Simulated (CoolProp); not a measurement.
The fluid at 298.15 K and 3.53 MPa flows at 0.69 m/s in a round tube of 2 mm bore and 45 µm roughness, fully developed (64/Re and Nu = 3.66 if laminar; Colebrook and Gnielinski if turbulent). The same conditions are run with several fluids, on thermodynamics alone (safety and materials aside).

The numbers come from the reference Helmholtz-energy equation of state of each fluid (sulfur hexafluoride: Guder 2009; R152A: Outcalt 1996; R123: Younglove 1994; R1234ze(E): Thol 2016; R124: de Vries 1995) in CoolProp.

### Question
Rank sulfur hexafluoride, R152A, R123, R1234ze(E), R124 by Reynolds number, highest first.

### Answer
sulfur hexafluoride (15000), R1234ze(E) (8140), R152A (7410), R124 (7160), R123 (4650)

| fluid | Darcy friction factor | pressure drop (Pa/m) | heat-transfer coefficient (W/(m² K)) | mass flow (kg/h) |
|---|---|---|---|---|
| sulfur hexafluoride | 0.0532 | 8780 | 3550 | 10.8 |
| R152A | 0.0554 | 6000 | 3180 | 7.10 |
| R123 | 0.0578 | 10100 | 1740 | 11.5 |
| R1234ze(E) | 0.0551 | 7720 | 2780 | 9.19 |
| R124 | 0.0556 | 9070 | 2380 | 10.7 |

Transport values come from each fluid's own correlations; those of R152A, R1234ze(E), R124 are estimates that may be off by 10 % or more.
